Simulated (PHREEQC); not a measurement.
Part of a PHREEQC output (ion-association model, phreeqc.dat) (species under 1e-09 mol/kgw left out):

```
Initial solution 1.

-----------------------------Solution composition------------------------------

	Elements           Molality       Moles

	B                 2.660e-02   2.660e-02
	C(4)              1.264e-05   1.264e-05  Equilibrium with CO2(g)
	Cu(2)             1.300e-03   1.300e-03
	F                 1.040e-02   1.040e-02
	S(6)              2.400e-01   2.400e-01

----------------------------Description of solution----------------------------

                                       pH  =   0.676      Charge balance
                                       pe  =   4.000
    Specific Conductance (µS/cm,  25°C)  = 82021
                        Density (g/cm³)  =   1.01222
                               Volume (L)  =   1.01300
                        Activity of water  =   0.991
                 Ionic strength (mol/kgw)  =   3.022e-01
                       Mass of water (kg)  =   1.000e+00
                 Total alkalinity (eq/kg)  =  -4.878e-01
                       Total CO2 (mol/kg)  =   1.264e-05
                       Temperature (°C)  =  25.00
                  Electrical balance (eq)  =   3.900e-13
 Percent error, 100*(Cat-|An|)/(Cat+|An|)  =   0.00
                               Iterations  =  16
                                  Total H  = 1.115700e+02
                                  Total O  = 5.654105e+01

----------------------------Distribution of species----------------------------

                                               Log       Log       Log    mole V
   Species          Molality    Activity  Molality  Activity     Gamma  cm³/mol

   H+              2.695e-01   2.108e-01    -0.569    -0.676    -0.107      0.00
   H2O             5.551e+01   9.908e-01     1.744    -0.004     0.000     18.07
B             2.660e-02
   H3BO3           2.485e-02   2.664e-02    -1.605    -1.574     0.030     39.23
   BF4-            1.551e-03   1.137e-03    -2.809    -2.944    -0.135     (0)
   BF3OH-          1.449e-04   1.063e-04    -3.839    -3.974    -0.135     (0)
   BF2(OH)2-       5.030e-05   3.689e-05    -4.298    -4.433    -0.135     (0)
   BF(OH)3-        1.787e-07   1.310e-07    -6.748    -6.883    -0.135     (0)
C(4)          1.264e-05
   CO2             1.264e-05   1.355e-05    -4.898    -4.868     0.030     34.43
Cu(2)         1.300e-03
   Cu+2            9.195e-04   2.662e-04    -3.036    -3.575    -0.538    -25.62
   CuSO4           3.804e-04   4.078e-04    -3.420    -3.390     0.030     13.09
   CuF+            8.159e-08   5.984e-08    -7.088    -7.223    -0.135     (0)
F             1.040e-02
   HF              3.642e-03   3.904e-03    -2.439    -2.408     0.030     12.50
   BF4-            1.551e-03   1.137e-03    -2.809    -2.944    -0.135     (0)
   BF3OH-          1.449e-04   1.063e-04    -3.839    -3.974    -0.135     (0)
   BF2(OH)2-       5.030e-05   3.689e-05    -4.298    -4.433    -0.135     (0)
   F-              1.835e-05   1.235e-05    -4.736    -4.908    -0.172     -0.83
   HF2-            2.523e-07   1.850e-07    -6.598    -6.733    -0.135     22.55
   BF(OH)3-        1.787e-07   1.310e-07    -6.748    -6.883    -0.135     (0)
   CuF+            8.159e-08   5.984e-08    -7.088    -7.223    -0.135     (0)
S(6)          2.400e-01
   HSO4-           2.096e-01   1.537e-01    -0.679    -0.813    -0.135     40.74
   SO4-2           2.997e-02   7.503e-03    -1.523    -2.125    -0.601     16.47
   CuSO4           3.804e-04   4.078e-04    -3.420    -3.390     0.030     13.09

------------------------------Saturation indices-------------------------------

  Phase               SI** log IAP   log K(298 K,   1 atm)

  CO2(g)           -3.40     -4.87   -1.47  CO2	 Pressure   0.0 atm, phi 1.000
  H2(g)            -9.40    -12.50   -3.10  H2
  H2O(g)           -1.51     -0.00    1.50  H2O
  O2(g)           -64.49    -67.38   -2.89  O2

**For a gas, SI = log10(fugacity). Fugacity = pressure * phi / 1 atm.
  For ideal gases, phi = 1.
```

Question: What share of the Cu does its main species hold, and what mean charge does dissolved Cu carry?

Answer: Cu+2 holds 71 % of the Cu; over all its species the charge per Cu is 1.41.

No solid was allowed to form. Real BF4- forms and hydrolyses slowly; the run takes it at equilibrium. Rows of some solids may be left out of the saturation table. The pe isn't typed and stays at its default of 4, so the indices of metals, sulfur and redox gases mean little.
